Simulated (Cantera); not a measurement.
Charge: 1 mol Cu2O, 20 mol CO, 0.14 mol N2, 6.3 mol C, equilibrated at 2423 K.

Equilibrium computed with Cantera from the NASA thermochemical tables; the gas is ideal and each condensed phase is pure. Candidate condensed phases: C, Cu, CuO, Cu2O; 27 gas species. Kinetics and transport are ignored.

x: gas mole fraction; n: condensed amount in mol.

```json
[
 {"P (Pa)": "10", "x CO": "0.905", "x Cu": "0.0862", "x N2": "0.00583", "x C3": "?", "n C(graphite)": "5.17", "n Cu(l)": "0"},
 {"P (Pa)": "100", "x CO": "0.907", "x Cu": "0.0864", "x N2": "0.00598", "x C3": "?", "n C(graphite)": "5.29", "n Cu(l)": "0"},
 {"P (Pa)": "1000", "x CO": "0.907", "x Cu": "0.0864", "x N2": "0.00603", "x C3": "?", "n C(graphite)": "5.30", "n Cu(l)": "0"},
 {"P (Pa)": "10000", "x CO": "0.908", "x Cu": "0.0863", "x N2": "0.00604", "x C3": "?", "n C(graphite)": "5.30", "n Cu(l)": "0"},
 {"P (Pa)": "100000", "x CO": "0.908", "x Cu": "0.0848", "x N2": "0.00605", "x C3": "?", "n C(graphite)": "5.30", "n Cu(l)": "0"},
 {"P (Pa)": "1000000", "x CO": "0.982", "x Cu": "0.0108", "x N2": "0.00655", "x C3": "?", "n C(graphite)": "5.30", "n Cu(l)": "1.76"}
]
```

Problem. What belongs in the gaps?

Solution. 
- 10, x C3: 0.00144
- 100, x C3: 0.000144
- 1000, x C3: 1.44e-5
- 10000, x C3: 1.44e-6
- 100000, x C3: 1.44e-7
- 1000000, x C3: 1.44e-8
